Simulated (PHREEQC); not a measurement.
**Nickel, zinc or cadmium bath (model solution)**

Dissolve 0.14 mol/kgw ZnCl2, 0.003 mol/kgw BaCl2 and 0.0058 mol/kgw MnSO4 at 25 °C. It is in equilibrium with CO2 at log p = -3.4 (atm). Otherwise closed; pH follows from the charge balance.

Equilibrium calculation in PHREEQC: ion-association model, wateq4f.dat.

This is a speciation only: nothing precipitates in the calculation.

Estimate the pH, ionic strength, activity of water.

pH 4.88; ionic strength 0.385 mol/kgw; activity of water 0.993.

In which forms is Cl present?

Cl- 90 %, ZnCl+ 7.3 %, ZnCl2 1.6 %, ZnCl3- 0.7 % of the Cl.

Saturation is exceeded, for instance for Barite; the values hold only as long as no solid forms.
